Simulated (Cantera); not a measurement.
A closed system holds: 1 mol SF6, 1.6 mol O2, 10 mol N2, at 1952 °C and 60.0 Torr.

Method: chemical equilibrium by Gibbs-energy minimisation in Cantera with the NASA 1993 tables (ideal gas, pure condensed phases). Candidate condensed phases: S; 35 gas species. The tables' values for SOF2 are old estimates; treat these amounts as uncertain. Rates play no part.

Base state: N2 0.566, F 0.340, SO2 0.0552, O2 0.0317, NO 0.00440, O 0.00199, SO 0.00102, SOF2 0.000335 (mole fractions); condensed: gas only.

Problem. What changes in the equilibrium state with this change: temperature from 1952 °C to 2575 °C?

Solution. 
```
species   before    after
-------  -------  -------
N2         0.566    0.544
F          0.340    0.330
O        0.00199   0.0360
SO2       0.0552   0.0293
SO       0.00102   0.0218
NO       0.00440   0.0111
O2        0.0317   0.0243
SO2F2    1.49e-5  5.12e-9
S2       1.65e-8  4.03e-5
S        5.44e-6  0.00355
```
